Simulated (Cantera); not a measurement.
Input: 1 mol SrF2, 2.7 mol H2O, 0.33 mol H2, equilibrated at 0.320 Pa.

Method: chemical equilibrium by Gibbs-energy minimisation in Cantera with the NASA 1993 tables (ideal gas, pure condensed phases). Candidate condensed phases: H2O, Sr, SrF2, SrO, Sr(OH)2; 28 gas species. Mutual solubility and eutectic melting of coexisting phases are not modelled. Kinetics and transport are ignored.

Task: Which condensed phases are stable at each of these points (T (K)): 1050, 1125, 1200, 1275, 1350, 1425, 1500, 1575, 1650, 1725, 1800, 1875?

Result: 
| T (K) | condensed phases | Sr condensed (%) |
|---|---|---|
| 1050 | SrF2(s) + SrO(s) | 100.0 |
| 1125 | SrF2(s) + SrO(s) | 100.0 |
| 1200 | SrF2(s) + SrO(s) | 100.0 |
| 1275 | SrF2(s) + SrO(s) | 99.5 |
| 1350 | SrO(s) | 95.0 |
| 1425 | SrO(s) | 92.2 |
| 1500 | SrO(s) | 88.7 |
| 1575 | SrO(s) | 84.3 |
| 1650 | SrO(s) | 79.0 |
| 1725 | SrO(s) | 71.7 |
| 1800 | SrO(s) | 59.4 |
| 1875 | SrO(s) | 32.7 |

From 1050 K to 1275 K the condensed part is SrF2(s) + SrO(s). From 1350 K to 1875 K the condensed part is SrO(s).
